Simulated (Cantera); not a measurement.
Input (Python, Cantera):

```python
import numpy as np
import cantera as ct

gas = ct.Solution("gri30.yaml")
gas.TPX = 1425, 65000, {'CH4': 1, 'O2': 0.952, 'N2': 3.24}
reactor = ct.IdealGasReactor(gas, energy="on", clone=False)
net = ct.ReactorNet([reactor])
net.rtol, net.atol = 1e-08, 1e-16
show = ['CH4', 'O2', 'H2O2', 'H2O', 'CH2O']
times = np.geomspace(6e-06, 9, 15)

steps = ct.SolutionArray(gas, extra=["t"])
rows = []
print(f"{'t/s':>10s}{'T/K':>9s}{'P/Pa':>11s}" + "".join(f"{s:>11s}" for s in show))
for t in times:
    while net.time < t:
        t_next = net.step()
        steps.append(gas.state, t=t_next)
    rows.append([np.interp(t, steps.t, y) for y in (steps.T, steps.P, *steps(*show).X.T)])
    print(f"{t:10.3e}{rows[-1][0]:9.1f}{rows[-1][1]:11.4g}" + "".join(f"{x:11.3e}" for x in rows[-1][2:]))
rate = np.gradient(steps.T, steps.t)
print("integrator steps:", len(steps.t))
if steps.T.max() > steps.T[0] + 200:
    print(f"time of steepest temperature rise: {steps.t[rate.argmax()]:.4e} s")
gas.TPX = 1425, 65000, {'CH4': 1, 'O2': 0.952, 'N2': 3.24}
gas.equilibrate("UV")
print(f"equilibrium (UV): T = {gas.T:.1f} K  " + "  ".join(f"{s} {gas[s].X[0]:.3e}" for s in show))
```

Result:

```
       t/s      T/K       P/Pa        CH4         O2       H2O2        H2O       CH2O
 6.000e-06   1425.0    6.5e+04  1.926e-01  1.834e-01  2.978e-09  2.223e-08  2.561e-09
 1.657e-05   1425.0    6.5e+04  1.926e-01  1.834e-01  1.847e-08  9.414e-08  2.117e-08
 4.576e-05   1425.0    6.5e+04  1.926e-01  1.834e-01  8.626e-08  5.670e-07  1.855e-07
 1.264e-04   1425.0    6.5e+04  1.926e-01  1.834e-01  2.518e-07  4.601e-06  1.941e-06
 3.489e-04   1425.0    6.5e+04  1.925e-01  1.833e-01  3.544e-07  3.963e-05  2.323e-05
 9.636e-04   1426.3  6.506e+04  1.921e-01  1.831e-01  4.870e-07  3.044e-04  2.009e-04
 2.661e-03   1440.8  6.575e+04  1.887e-01  1.810e-01  2.135e-06  2.662e-03  1.230e-03
 7.348e-03   2678.2  1.485e+05  2.482e-11  5.691e-05  1.154e-08  1.245e-01  1.554e-08
 2.029e-02   2678.3  1.485e+05  2.476e-11  5.698e-05  1.155e-08  1.246e-01  1.554e-08
 5.604e-02   2678.3  1.485e+05  2.476e-11  5.698e-05  1.155e-08  1.246e-01  1.554e-08
 1.548e-01   2678.3  1.485e+05  2.476e-11  5.698e-05  1.155e-08  1.246e-01  1.554e-08
 4.274e-01   2678.3  1.485e+05  2.476e-11  5.698e-05  1.155e-08  1.246e-01  1.554e-08
 1.180e+00   2678.3  1.485e+05  2.476e-11  5.698e-05  1.155e-08  1.246e-01  1.554e-08
 3.259e+00   2678.3  1.485e+05  2.476e-11  5.698e-05  1.155e-08  1.246e-01  1.554e-08
 9.000e+00   2678.3  1.485e+05  2.476e-11  5.698e-05  1.155e-08  1.246e-01  1.554e-08
integrator steps: 2081
time of steepest temperature rise: 4.4513e-03 s
equilibrium (UV): T = 2678.3 K  CH4 2.780e-11  O2 5.698e-05  H2O2 1.155e-08  H2O 1.246e-01  CH2O 1.554e-08
```

Detailed kinetics in Cantera: GRI-Mech 3.0 (53 species, 325 reactions).
